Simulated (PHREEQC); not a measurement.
Part of a PHREEQC output (ion-association model, phreeqc.dat) (species under 1e-09 mol/kgw left out):

```
Initial solution 1.

-----------------------------Solution composition------------------------------

	Elements           Molality       Moles

	C(4)              2.300e-01   2.300e-01
	K                 4.600e-01   4.600e-01
	Na                4.200e-04   4.200e-04
	Si                2.100e-04   2.100e-04
	Tma               2.600e-02   2.600e-02

----------------------------Description of solution----------------------------

                                       pH  =  12.382      Charge balance
                                       pe  =   4.000
    Specific Conductance (µS/cm,  20°C)  = 36791
                        Density (g/cm³)  =   1.02843
                               Volume (L)  =   1.00561
                        Activity of water  =   0.987
                 Ionic strength (mol/kgw)  =   7.155e-01
                       Mass of water (kg)  =   1.000e+00
                 Total alkalinity (eq/kg)  =   4.864e-01
                       Total CO2 (mol/kg)  =   2.300e-01
                       Temperature (°C)  =  20.00
                  Electrical balance (eq)  =  -1.853e-13
 Percent error, 100*(Cat-|An|)/(Cat+|An|)  =  -0.00
                               Iterations  =  10
                                  Total H  = 1.110405e+02
                                  Total O  = 5.622390e+01

----------------------------Distribution of species----------------------------

                                               Log       Log       Log    mole V
   Species          Molality    Activity  Molality  Activity     Gamma  cm³/mol

   OH-             2.685e-02   1.628e-02    -1.571    -1.788    -0.217     -2.82
   H2O             5.551e+01   9.874e-01     1.744    -0.006     0.000     18.05
C(4)          2.300e-01
   CO3-2           2.291e-01   4.729e-02    -0.640    -1.325    -0.685     -2.26
   HCO3-           6.915e-04   4.661e-04    -3.160    -3.332    -0.171     26.76
   NaCO3-          1.658e-04   1.248e-04    -3.780    -3.904    -0.123      2.47
   NaHCO3          4.192e-08   4.943e-08    -7.378    -7.306     0.072      1.80
K             4.600e-01
   K+              4.600e-01   2.860e-01    -0.337    -0.544    -0.206      9.52
Na            4.200e-04
   Na+             2.542e-04   1.832e-04    -3.595    -3.737    -0.142     -0.72
   NaCO3-          1.658e-04   1.248e-04    -3.780    -3.904    -0.123      2.47
   NaHCO3          4.192e-08   4.943e-08    -7.378    -7.306     0.072      1.80
Si            2.100e-04
   H3SiO4-         1.547e-04   9.695e-05    -3.811    -4.013    -0.203     28.57
   H2SiO4-2        5.505e-05   1.136e-05    -4.259    -4.945    -0.685     (0)
   H4SiO4          2.770e-07   3.266e-07    -6.557    -6.486     0.072     52.53
Tma           2.600e-02
   Tma+            2.600e-02   1.630e-02    -1.585    -1.788    -0.203     (0)

------------------------------Saturation indices-------------------------------

  Phase               SI** log IAP   log K(293 K,   1 atm)

  Chalcedony       -2.86     -6.47   -3.61  SiO2
  CO2(g)           -7.92     -9.33   -1.41  CO2
  H2(g)           -32.80    -35.89   -3.09  H2
  H2O(g)           -1.64     -0.01    1.63  H2O
  O2(g)           -19.39    -22.25   -2.85  O2
  Quartz           -2.42     -6.47   -4.06  SiO2
  SiO2(a)          -3.72     -6.47   -2.75  SiO2

**For a gas, SI = log10(fugacity). Fugacity = pressure * phi / 1 atm.
  For ideal gases, phi = 1.
```

What share of the Na does its main species hold, and what mean charge does dissolved Na carry?

Na+ holds 61 % of the Na; over all its species the charge per Na is 0.21.

Precipitation was switched off in this run. The ionic strength is past about 0.7 mol/kgw, beyond the range of this activity model, so the values are rough. Species that the database lacks are ignored. (CH3)4N+ isn't in the database: it is added as a free cation with an ion size of 4 Å. Rows of some solids may be left out of the saturation table. The pe isn't typed and stays at its default of 4, so the indices of metals, sulfur and redox gases mean little. The printed conductance leaves out ions that have no diffusion coefficient in the database.
